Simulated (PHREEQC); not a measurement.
PHREEQC input (ion-association model, wateq4f.dat):

```
SOLUTION 1
  temp 25
  units mol/kgw
  pH 7 charge
  N(5) 0.06
  Ni 0.03
  S(6) 6.4e-05
  Na 0.000128
  Cl 0.1
END
```

Output (species under 1e-10 mol/kgw left out):

```
Initial solution 1.

-----------------------------Solution composition------------------------------

	Elements           Molality       Moles

	Cl                1.000e-01   1.000e-01
	N(5)              6.000e-02   6.000e-02
	Na                1.280e-04   1.280e-04
	Ni                3.000e-02   3.000e-02
	S(6)              6.400e-05   6.400e-05

----------------------------Description of solution----------------------------

                                       pH  =   1.097      Charge balance
                                       pe  =   4.000
                        Activity of water  =   0.995
                 Ionic strength (mol/kgw)  =   1.849e-01
                       Mass of water (kg)  =   1.000e+00
                 Total alkalinity (eq/kg)  =  -1.000e-01
                       Temperature (°C)  =  25.00
                  Electrical balance (eq)  =  -5.177e-13
 Percent error, 100*(Cat-|An|)/(Cat+|An|)  =  -0.00
                               Iterations  =   7
                                  Total H  = 1.111124e+02
                                  Total O  = 5.568647e+01

----------------------------Distribution of species----------------------------

                                               Log       Log       Log    mole V
   Species          Molality    Activity  Molality  Activity     Gamma  cm³/mol

   H+              9.996e-02   8.003e-02    -1.000    -1.097    -0.097      0.00
   H2O             5.551e+01   9.951e-01     1.744    -0.002     0.000     18.07
Cl            1.000e-01
   Cl-             9.722e-02   6.979e-02    -1.012    -1.156    -0.144     (0)
   NiCl+           2.038e-03   1.528e-03    -2.691    -2.816    -0.125     (0)
   NiCl2           3.711e-04   3.872e-04    -3.431    -3.412     0.018     (0)
N(5)          6.000e-02
   NO3-            6.000e-02   4.208e-02    -1.222    -1.376    -0.154     (0)
Na            1.280e-04
   Na+             1.280e-04   9.571e-05    -3.893    -4.019    -0.126     (0)
   NaSO4-          2.629e-09   1.974e-09    -8.580    -8.705    -0.124     (0)
Ni            3.000e-02
   Ni+2            2.758e-02   8.717e-03    -1.559    -2.060    -0.500     (0)
   NiCl+           2.038e-03   1.528e-03    -2.691    -2.816    -0.125     (0)
   NiCl2           3.711e-04   3.872e-04    -3.431    -3.412     0.018     (0)
   NiSO4           6.705e-06   6.997e-06    -5.174    -5.155     0.018     (0)
S(6)          6.400e-05
   HSO4-           4.361e-05   3.203e-05    -4.360    -4.494    -0.134     (0)
   SO4-2           1.368e-05   4.116e-06    -4.864    -5.385    -0.522     (0)
   NiSO4           6.705e-06   6.997e-06    -5.174    -5.155     0.018     (0)
   NaSO4-          2.629e-09   1.974e-09    -8.580    -8.705    -0.124     (0)

------------------------------Saturation indices-------------------------------

  Phase               SI** log IAP   log K(298 K,   1 atm)

  Bunsenite       -12.32      0.13   12.45  NiO
  H2(g)           -10.19    -13.34   -3.15  H2
  H2O(g)           -1.51     -0.00    1.51  H2O
  Halite           -6.76     -5.18    1.58  NaCl
  Mirabilite      -12.33    -13.44   -1.11  Na2SO4:10H2O
  Morenosite       -5.10     -7.46   -2.36  NiSO4:7H2O
  Ni(OH)2         -10.67      0.13   10.80  Ni(OH)2
  Ni4(OH)6SO4     -39.06     -7.06   32.00  Ni4(OH)6SO4
  O2(g)           -62.80    -65.70   -2.89  O2
  Retgersite       -5.42     -7.46   -2.04  NiSO4:6H2O
  Thenardite      -13.24    -13.42   -0.18  Na2SO4

**For a gas, SI = log10(fugacity). Fugacity = pressure * phi / 1 atm.
  For ideal gases, phi = 1.
```

This is a speciation only: nothing precipitates in the calculation. Rows of some solids may be left out of the saturation table. The pe isn't typed and stays at its default of 4, so the indices of metals, sulfur and redox gases mean little.
